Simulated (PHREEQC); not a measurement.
PHREEQC input (ion-association model, wateq4f.dat):

```
SOLUTION 1
  temp 25
  units mol/kgw
  pH 7 charge
  Br 0.0334
  Cs 0.014
  Rb 0.0092
  N(5) 0.00026
  Li 0.00026
  Ca 0.0097
END
```

Output (species under 1e-10 mol/kgw left out):

```
Initial solution 1.

-----------------------------Solution composition------------------------------

	Elements           Molality       Moles

	Br                3.340e-02   3.340e-02
	Ca                9.700e-03   9.700e-03
	Cs                1.400e-02   1.400e-02
	Li                2.600e-04   2.600e-04
	N(5)              2.600e-04   2.600e-04
	Rb                9.200e-03   9.200e-03

----------------------------Description of solution----------------------------

                                       pH  =  11.843      Charge balance
                                       pe  =   4.000
                        Activity of water  =   0.999
                 Ionic strength (mol/kgw)  =   5.137e-02
                       Mass of water (kg)  =   1.000e+00
                 Total alkalinity (eq/kg)  =   9.200e-03
                       Temperature (°C)  =  25.00
                  Electrical balance (eq)  =  -7.980e-17
 Percent error, 100*(Cat-|An|)/(Cat+|An|)  =  -0.00
                               Iterations  =   7
                                  Total H  = 1.110216e+02
                                  Total O  = 5.551620e+01

----------------------------Distribution of species----------------------------

                                               Log       Log       Log    mole V
   Species          Molality    Activity  Molality  Activity     Gamma  cm³/mol

   OH-             8.606e-03   6.968e-03    -2.065    -2.157    -0.092     (0)
   H2O             5.551e+01   9.987e-01     1.744    -0.001     0.000     18.07
Br            3.340e-02
   Br-             3.340e-02   2.738e-02    -1.476    -1.563    -0.086     (0)
Ca            9.700e-03
   Ca+2            9.106e-03   4.274e-03    -2.041    -2.369    -0.328     (0)
   CaOH+           5.935e-04   4.938e-04    -3.227    -3.306    -0.080     (0)
Cs            1.400e-02
   Cs+             1.400e-02   1.147e-02    -1.854    -1.940    -0.086     (0)
Li            2.600e-04
   Li+             2.600e-04   2.163e-04    -3.585    -3.665    -0.080     (0)
N(5)          2.600e-04
   NO3-            2.600e-04   2.092e-04    -3.585    -3.680    -0.094     (0)
Rb            9.200e-03
   Rb+             9.200e-03   7.541e-03    -2.036    -2.123    -0.086     (0)

------------------------------Saturation indices-------------------------------

  Phase               SI** log IAP   log K(298 K,   1 atm)

  H2(g)           -31.69    -34.84   -3.15  H2
  H2O(g)           -1.51     -0.00    1.51  H2O
  O2(g)           -19.82    -22.71   -2.89  O2
  Portlandite      -1.48     21.32   22.80  Ca(OH)2

**For a gas, SI = log10(fugacity). Fugacity = pressure * phi / 1 atm.
  For ideal gases, phi = 1.
```

This is a speciation only: nothing precipitates in the calculation. Rows of some solids may be left out of the saturation table. The pe isn't typed and stays at its default of 4, so the indices of metals, sulfur and redox gases mean little.
